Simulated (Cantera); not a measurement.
An isothermal, constant-pressure homogeneous reactor starts with C2H4 : O2 : N2 = 0.0024 : 0.0045 : 1 (molar parts), equivalence ratio 1.6, at 1175 K and 2.76 atm. Integrator tolerance rtol = 1e-08.

Detailed kinetics in Cantera: GRI-Mech 3.0 (53 species, 325 reactions). GRI-Mech 3.0 was tuned for natural gas; its chemistry of ethylene as a main component is partial and can be far from experiment.

### Question
What does this change do: C2H4 0.0024 to 0.00043 parts?

### Answer
```csv
quantity,before,after
x(C2H4) at 60.0 s,1.39e-6 (gas-phase equilibrium <1e-12),<1e-12 (gas-phase equilibrium <1e-12)
x(O2) at 60.0 s,4.33e-7 (gas-phase equilibrium <1e-12),0.00319 (gas-phase equilibrium 0.00318)
x(CO2) at 60.0 s,0.00111 (gas-phase equilibrium 0.00194),0.000856 (gas-phase equilibrium 0.000856)
x(CH2) at 60.0 s,<1e-12 (gas-phase equilibrium <1e-12),<1e-12 (gas-phase equilibrium <1e-12)
x(HCN) at 60.0 s,1.79e-8 (gas-phase equilibrium 1.33e-9),<1e-12 (gas-phase equilibrium <1e-12)
x(OH) at 60.0 s,4.82e-11 (gas-phase equilibrium 2.27e-11),5.33e-8 (gas-phase equilibrium 5.33e-8)
```

### Question
What does this change do: O2 0.0045 to 0.001 parts?

### Answer
| quantity | before | after |
|---|---|---|
| x(C2H4) at 60.0 s | 1.39e-6 (gas-phase equilibrium <1e-12) | 0.000141 (gas-phase equilibrium 7.56e-6) |
| x(O2) at 60.0 s | 4.33e-7 (gas-phase equilibrium <1e-12) | 3.85e-10 (gas-phase equilibrium <1e-12) |
| x(CO2) at 60.0 s | 0.00111 (gas-phase equilibrium 0.00194) | 4.65e-5 (gas-phase equilibrium 5.77e-10) |
| x(CH2) at 60.0 s | <1e-12 (gas-phase equilibrium <1e-12) | <1e-12 (gas-phase equilibrium <1e-12) |
| x(HCN) at 60.0 s | 1.79e-8 (gas-phase equilibrium 1.33e-9) | 1.40e-8 (gas-phase equilibrium 0.00242) |
| x(OH) at 60.0 s | 4.82e-11 (gas-phase equilibrium 2.27e-11) | 6.96e-12 (gas-phase equilibrium <1e-12) |
GRI-Mech 3.0 stops at C3 and has no aromatics, soot or wall deposition, so with more carbon than oxygen in the feed, carbon stays in small species such as C2H2 where larger ones or solid carbon would form.
